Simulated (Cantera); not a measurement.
## TEOS + NO + CO2 (silicon oxide and oxynitride deposition)

Feed: 1 mol TEOS, 2.4 mol NO, a varied amount of CO2, held at 1800 Pa.

Method: chemical equilibrium by Gibbs-energy minimisation in Cantera with the NASA 1993 tables (ideal gas, pure condensed phases). Candidate condensed phases: C, C6H6, C7H8, C8H18, H2O, Si, SiC, SiO2, Si2N2O, Si3N4; 151 gas species. The feed counts by its element totals alone. Mutual solubility and eutectic melting of coexisting phases are not modelled. The tables hold silica as quartz up to 1696 K and as liquid above; real silica turns to tridymite and cristobalite and melts near 1996 K. Equilibrium is a limit: real reactors are often held back by kinetics, nucleation or transport.

Stable condensed phases:

```
T in K \ n(CO2) in mol
         0.45 0.62 0.85  1.2  1.6  2.2    3  4.1  5.6
   1650     A    A    B    B    C    C    D    D    D
   1600     A    A    C    C    C    E    F    D    D
   1550     A    A    C    C    C    F    F    D    D
   1500     G    G    G    G    G    F    F    D    D
   1450     G    G    G    G    G    F    F    D    D
   1400     G    G    G    G    G    F    F    D    D
   1350     G    G    G    G    H    H    H    D    D
   1300     I    I    I    I    I    I    I    D    D
   1250     I    I    I    I    I    I    I    D    D
   1200     I    I    I    I    I    I    I    D    D
```

A: C + SiC; B: SiC; C: SiC + Si2N2O; D: SiO2; E: Si2N2O; F: SiO2 + Si2N2O; G: C + Si2N2O; H: C + SiO2 + Si2N2O; I: C + SiO2.
